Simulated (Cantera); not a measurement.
Cantera run, input and output.

```python
import numpy as np
import cantera as ct

gas = ct.Solution("gri30.yaml")
gas.TPX = 923, 101325, {'C2H4': 0.0032, 'O2': 0.049, 'N2': 1}
inlet = ct.Reservoir(gas, clone=True)

reactor = ct.IdealGasConstPressureReactor(gas, energy="off", clone=False)
exhaust = ct.Reservoir(gas, clone=True)
tau = [1.8, 0.37, 0.076, 0.015, 0.0031, 0.00063, 0.00013][0]
for a, b in ((inlet, reactor), (reactor, exhaust)):
    ct.MassFlowController(a, b, mdot=lambda t: reactor.mass / tau)
net = ct.ReactorNet([reactor])
show = ['C2H4', 'O2', 'C2H6', 'H', 'NO', 'NO2']

rows = []
print(f"{'tau/s':>10s}{'T/K':>9s}" + "".join(f"{s:>11s}" for s in show))
for tau in [1.8, 0.37, 0.076, 0.015, 0.0031, 0.00063, 0.00013]:
    net.initial_time = 0.0
    net.advance(30 * tau)
    before = gas.X
    net.advance(40 * tau)
    drift = np.max(np.abs(gas.X - before) / (gas.X + 1e-9))
    rows.append([gas.T, *gas[show].X, drift])
    print(f"{tau:10.3e}{gas.T:9.1f}" + "".join(f"{x:11.3e}" for x in gas[show].X))
```

It prints:

```
     tau/s      T/K       C2H4         O2       C2H6          H         NO        NO2
 1.800e+00    923.0  3.703e-04  3.990e-02  1.042e-07  3.643e-08  3.684e-13  2.359e-12
 3.700e-01    923.0  1.120e-03  4.240e-02  2.277e-07  5.934e-08  7.734e-14  5.261e-13
 7.600e-02    923.0  2.360e-03  4.526e-02  2.489e-07  5.183e-08  8.150e-15  6.826e-14
 1.500e-02    923.0  2.967e-03  4.644e-02  6.901e-08  2.731e-08  6.683e-16  2.871e-15
 3.100e-03    923.0  3.041e-03  4.657e-02 -3.381e-19  3.919e-19 -5.696e-28 -2.555e-27
 6.300e-04    923.0  3.041e-03  4.657e-02  4.740e-25  3.616e-19  2.474e-31  3.583e-33
 1.300e-04    923.0  3.041e-03  4.657e-02  7.591e-31  2.871e-19  3.857e-32  5.128e-39
```

Detailed kinetics in Cantera: GRI-Mech 3.0 (53 species, 325 reactions). GRI-Mech 3.0 was tuned for natural gas; its chemistry of ethylene as a main component is partial and can be far from experiment.
